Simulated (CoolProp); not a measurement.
A single-stage vapour-compression cycle with the fluid: evaporating at 212.15 K (dew point), condensing at 256.15 K (bubble point), superheat 0 K, subcooling 0 K, compressor efficiency 0.85, no pressure losses. The same conditions are run with several fluids, on thermodynamics alone (safety and materials aside).

Model: reference Helmholtz-energy equation of state of each fluid (propylene: Lemmon 2013; R410A: Lemmon 2003; ammonia: Gao 2020; CH3F (R41): Lemmon 2006; R1123: Akasaka 2020; R134a: Tillner-Roth 1994), in CoolProp. Blends and air are pseudo-pure fits.

| fluid | cooling COP | pressure ratio | discharge temperature (K) | refrigerating effect (kJ/kg) | volumetric capacity (kJ/m³) |
|---|---|---|---|---|---|
| propylene | 3.47 | 6.43 | 291.9 | 355 | 457 |
| R410A | 3.39 | 7.41 | ? | 219 | 564 |
| ammonia | 3.27 | 10.6 | 394.1 | 1250 | 249 |
| CH3F (R41) | 3.26 | 5.17 | ? | 365 | 1830 |
| R1123 | 3.34 | 6.21 | 286.3 | ? | 825 |
| R134a | 3.47 | 10.1 | 286.3 | 183 | 160 |

**Question.** What belongs in the gaps?

**Answer.** 
- R410A, discharge temperature (K): 303.8
- CH3F (R41), discharge temperature (K): 323.3
- R1123, refrigerating effect (kJ/kg): 167
